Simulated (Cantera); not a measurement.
A perfectly stirred reactor is fed with 2.68 % C2H6, 18.4 % O2, 79.0 % N2, equivalence ratio 0.51, at 500000 Pa; it is adiabatic with a 800 K inlet, and is followed from long to short residence time, starting on the burning branch (τ in s: 0.034, 0.017, 0.0081, 0.0039, 0.0019, 0.00091, 0.00044, 0.00021, 0.0001, 5e-05).

Detailed kinetics in Cantera: GRI-Mech 3.0 (53 species, 325 reactions).

One state of this run: T (K) = 1804; x C2H6 = 1.44e-5; x O2 = 0.0895; x H = 8.48e-5; x CH2 = 2.25e-7; x O = 0.000507. x: mole fraction; the columns are a selection and need not sum to one.

Q: Which value of τ (s) does it belong to?
(A) 0.017
(B) 5.0e-5
(C) 0.0039
(D) 0.00091

A: D, 0.00091
